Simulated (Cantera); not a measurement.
Dilute partial oxidation

A perfectly stirred reactor is fed with CH3OH : O2 : N2 = 0.028 : 0.0022 : 0.41 (molar parts), equivalence ratio 19, at 760 Torr; it is held at 1500 K, and followed from long to short residence time.

Detailed kinetics in Cantera: GRI-Mech 3.0 (53 species, 325 reactions). GRI-Mech 3.0 was tuned for natural gas; its chemistry of methanol as a main component is partial and can be far from experiment.

| τ (s) | x CH3OH | x O2 | x H | x C2H | x CH2CO | x H2O2 |
|---|---|---|---|---|---|---|
| 2.9 | 7.64e-6 | 1.58e-5 | 1.73e-5 | 2.96e-11 | 4.12e-8 | 7.01e-11 |
| 1.2 | 1.21e-5 | 2.47e-5 | 2.66e-5 | 3.69e-11 | 5.21e-8 | 1.62e-10 |
| 0.46 | 2.13e-5 | 4.26e-5 | 3.95e-5 | 5.20e-11 | 8.00e-8 | 4.36e-10 |
| 0.19 | 3.80e-5 | 7.32e-5 | 5.35e-5 | 7.12e-11 | 1.30e-7 | 1.20e-9 |
| 0.076 | 7.33e-5 | 0.000131 | 6.93e-5 | 8.97e-11 | 2.16e-7 | 3.82e-9 |
| 0.030 | 0.000154 | 0.000238 | 8.32e-5 | 8.79e-11 | 3.35e-7 | 1.38e-8 |
| 0.012 | 0.000383 | 0.000425 | 8.34e-5 | 4.29e-11 | 4.31e-7 | 5.99e-8 |
| 0.0050 | 0.00143 | 0.000694 | 5.25e-5 | 3.68e-12 | 6.15e-7 | 3.76e-7 |
| 0.0020 | 0.00439 | 0.000864 | 4.04e-5 | <1e-12 | 1.42e-6 | 1.85e-6 |
| 0.00081 | 0.00950 | 0.00102 | 4.15e-5 | <1e-12 | 2.79e-6 | 6.74e-6 |
| 0.00033 | 0.0179 | 0.00127 | 4.45e-5 | <1e-12 | 4.72e-6 | 2.15e-5 |
x: mole fraction; the columns are a selection and need not sum to one.
